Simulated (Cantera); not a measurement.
Cantera run:

```python
import numpy as np
import cantera as ct

gas_names = """
    O2 S2
""".split()
cond_names = """
    Fe(c) FeO(s) FeS(c) Fe2O3(s) Fe3O4(s)
""".split()


# ... load() reads the species with a 1 bar reference pressure and builds the phases ...
species = {s.name: s for s in load("nasa_gas.yaml", gas_names) + load("nasa_condensed.yaml", cond_names)}
T = 1200
g = {n: (s.thermo.h(T) - T * s.thermo.s(T)) / (ct.gas_constant * T * np.log(10)) for n, s in species.items()}
valid = cond_names  # the entries whose range holds T


def stable(la, lb):
    # potentials (over RT ln 10) of the two non-metals from log10 p(O2) and log10 p(S2) in bar
    mu = {}
    mu["O"] = (g["O2"] + la) / 2
    mu["S"] = (g["S2"] + lb) / 2
    cost = {}
    for n in valid:
        c = species[n].composition
        cost[n] = (g[n] - sum(c.get(e, 0) * m for e, m in mu.items())) / c["Fe"]
    return min(cost, key=cost.get)


results = []
for lb in [0, -0.8, -1.7, -2.5, -3.4, -4.2, -5.1, -5.9, -6.8, -7.6, -8.5, -9.3, -10.2, -11]:
    row = [stable(la, lb) for la in [-31, -29.5, -28.1, -26.6, -25.2, -23.7, -22.3, -20.8, -19.4, -17.9, -16.5, -15, -13.5, -12.1, -10.6, -9.2, -7.7, -6.3, -4.8, -3.4, -1.9, -0.5, 1]]
    results.append(row)
    print(f"{lb:6.1f}  " + " ".join(f"{valid.index(n):x}" for n in row))
print("key: " + ", ".join(f"{i:x} {n}" for i, n in enumerate(valid)))
```

Result:

```
   0.0  2 2 2 2 2 2 2 2 2 2 2 2 2 2 2 4 4 3 3 3 3 3 3
  -0.8  2 2 2 2 2 2 2 2 2 2 2 2 2 2 4 4 4 3 3 3 3 3 3
  -1.7  2 2 2 2 2 2 2 2 2 2 2 2 2 2 4 4 4 3 3 3 3 3 3
  -2.5  2 2 2 2 2 2 2 2 2 2 2 2 2 4 4 4 4 3 3 3 3 3 3
  -3.4  2 2 2 2 2 2 2 2 2 2 2 2 2 4 4 4 4 3 3 3 3 3 3
  -4.2  2 2 2 2 2 2 2 2 2 2 2 2 1 4 4 4 4 3 3 3 3 3 3
  -5.1  2 2 2 2 2 2 2 2 2 2 2 2 1 4 4 4 4 3 3 3 3 3 3
  -5.9  2 2 2 2 2 2 2 2 2 2 2 1 1 4 4 4 4 3 3 3 3 3 3
  -6.8  2 2 2 2 2 2 2 2 2 2 2 1 1 4 4 4 4 3 3 3 3 3 3
  -7.6  0 0 0 0 0 0 0 0 0 0 1 1 1 4 4 4 4 3 3 3 3 3 3
  -8.5  0 0 0 0 0 0 0 0 0 0 1 1 1 4 4 4 4 3 3 3 3 3 3
  -9.3  0 0 0 0 0 0 0 0 0 0 1 1 1 4 4 4 4 3 3 3 3 3 3
 -10.2  0 0 0 0 0 0 0 0 0 0 1 1 1 4 4 4 4 3 3 3 3 3 3
 -11.0  0 0 0 0 0 0 0 0 0 0 1 1 1 4 4 4 4 3 3 3 3 3 3
key: 0 Fe(c), 1 FeO(s), 2 FeS(c), 3 Fe2O3(s), 4 Fe3O4(s)
```

Standard-state values (1 bar) from the NASA 1993 polynomials, evaluated with Cantera. FeO, FeS: taken at fixed stoichiometry. Part of the grid cannot be reached: there another gas would pass 10 bar, or a non-metal would condense.
